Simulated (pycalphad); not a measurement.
## Freezing of Al-Si alloys with rising Si

Computed with pycalphad from the COST 507 light-alloy database (1999), at 1 atm. The data set is of 1999 and partly superseded. Phase fractions are per mole of atoms.

Scheil-Gulliver runs (no diffusion in the solid, steps of 4 K) beside full equilibrium.

```json
[
 {"alloy": "Al-16.85Si (at.%)", "liquidus (K)": "925", "Scheil, half solid (K)": "at the invariant end", "Scheil, 80 % solid (K)": "at the invariant end", "Scheil, invariant end (K)": "850", "liquid left at that end": "0.95", "equilibrium solidus (K)": "850"},
 {"alloy": "Al-25.28Si (at.%)", "liquidus (K)": "1043", "Scheil, half solid (K)": "at the invariant end", "Scheil, 80 % solid (K)": "at the invariant end", "Scheil, invariant end (K)": "850", "liquid left at that end": "0.85", "equilibrium solidus (K)": "850"},
 {"alloy": "Al-33.7Si (at.%)", "liquidus (K)": "1151", "Scheil, half solid (K)": "at the invariant end", "Scheil, 80 % solid (K)": "at the invariant end", "Scheil, invariant end (K)": "850", "liquid left at that end": "0.75", "equilibrium solidus (K)": "850"},
 {"alloy": "Al-50.55Si (at.%)", "liquidus (K)": "1341", "Scheil, half solid (K)": "at the invariant end", "Scheil, 80 % solid (K)": "at the invariant end", "Scheil, invariant end (K)": "850", "liquid left at that end": "0.56", "equilibrium solidus (K)": "850"},
 {"alloy": "Al-67.4Si (at.%)", "liquidus (K)": "[?]", "Scheil, half solid (K)": "[?]", "Scheil, 80 % solid (K)": "at the invariant end", "Scheil, invariant end (K)": "850", "liquid left at that end": "[?]", "equilibrium solidus (K)": "850"}
]
```

What belongs in the gaps?


- Al-67.4Si (at.%), liquidus (K): 1494
- Al-67.4Si (at.%), Scheil, half solid (K): 1165
- Al-67.4Si (at.%), liquid left at that end: 0.37
